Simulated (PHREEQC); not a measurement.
## Metal-bearing waste water (model solution)

Solution (35 °C): 0.07 mol CuSO4, 6.9e-05 mol ZnCl2, 0.00063 mol HCl and 0.00016 mol NaCl per kg of water. Closed to the air; pH follows from the charge balance.

The numbers come from PHREEQC with the ion-association model, wateq4f.dat.

### Question
Give the saturation index SI = log(IAP/K) of Tenorite (CuO), Atacamite (Cu2(OH)3Cl), Chalcanthite (CuSO4:5H2O), Goslarite (ZnSO4:7H2O), Cu(OH)2 (Cu(OH)2), before anything precipitates. Which could form?

### Answer
Tenorite -1.74; Atacamite -2.76; Chalcanthite -1.21; Goslarite -5.03; Cu(OH)2 -2.76. All of them are undersaturated. (pH 3.70.)
